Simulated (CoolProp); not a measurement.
A single-stage vapour-compression cycle with R1234ze(Z): evaporating at 303.15 K (dew point), condensing at 346.15 K (bubble point), superheat 2 K, subcooling 8 K, compressor efficiency 0.75, no pressure losses. Each further row changes one setting.

Values from CoolProp's reference Helmholtz-energy equation of state, Akasaka 2019.

| case | cooling COP | pressure ratio | discharge temperature (K) | refrigerating effect (kJ/kg) | volumetric capacity (kJ/m³) |
|---|---|---|---|---|---|
| as stated | 4.61 | 3.44 | 354.4 | 158 | 1620 |
| evaporating temperature 308.15 K | ? | 2.92 | 353.4 | 161 | 1940 |
| condensing temperature 341.15 K | 5.37 | 3.03 | 349.1 | 165 | 1690 |
| subcooling 13 K | ? | 3.44 | 354.4 | 165 | 1690 |
| superheat 12 K | ? | 3.44 | ? | ? | ? |
| compressor efficiency 0.65 | 4.00 | 3.44 | ? | 158 | 1620 |

Fill in the missing entries.


- evaporating temperature 308.15 K, cooling COP: 5.42
- subcooling 13 K, cooling COP: 4.82
- superheat 12 K, cooling COP: 4.66
- superheat 12 K, discharge temperature (K): 364.3
- superheat 12 K, refrigerating effect (kJ/kg): 167
- superheat 12 K, volumetric capacity (kJ/m³): 1640
- compressor efficiency 0.65, discharge temperature (K): 359.2
